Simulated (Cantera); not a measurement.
Cantera with NASA thermochemical tables; ideal gases at 1 bar, condensed phases pure. Values are per mole of reaction as written; species without (g) are pure solids or liquids, kept so even where they would boil at 1 bar.

Q: Between 750 and 850 K, where is each reaction favourable under standard conditions?
- 8 C + 3 Ni3S2 + 12 H2S(g) ⇌ 9 NiS2 + 8 CH3(g)

A: 
- 8 C + 3 Ni3S2 + 12 H2S(g) ⇌ 9 NiS2 + 8 CH3(g): ΔG° is 1405 kJ at 750 K and 1474 kJ at 850 K; it stays positive (K < 1). ΔH° is 752 kJ and ΔS° -850 J/K at 850 K.
